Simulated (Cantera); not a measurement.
Input: 1 mol CH3SiH3, a varied amount of H2, 0.036 mol C2H2, held at 0.100 bar.

Cantera equilibrium calculation (NASA polynomials, part measured and part estimated; ideal gas, pure solids and liquids). Candidate condensed phases: C, C6H6, C7H8, C8H18, Si, SiC; 87 gas species. The feed counts by its element totals alone. Equilibrium is a limit: real reactors are often held back by kinetics, nucleation or transport.

Problem. What condenses at these points (T in °C, n(H2) in mol): (2177, 28); (2152, 10); (2277, 10); (2177, 1.4); (2302, 20); (2077, 2.8)?

Solution. 
```csv
T (°C),n(H2) in mol,condensed phases,Si condensed (%)
2177,28,SiC,59.0
2152,10,SiC,87.7
2277,10,SiC,54.9
2177,1.4,C + SiC,94.9
2302,20,gas only,0.0
2077,2.8,C + SiC,97.9
```
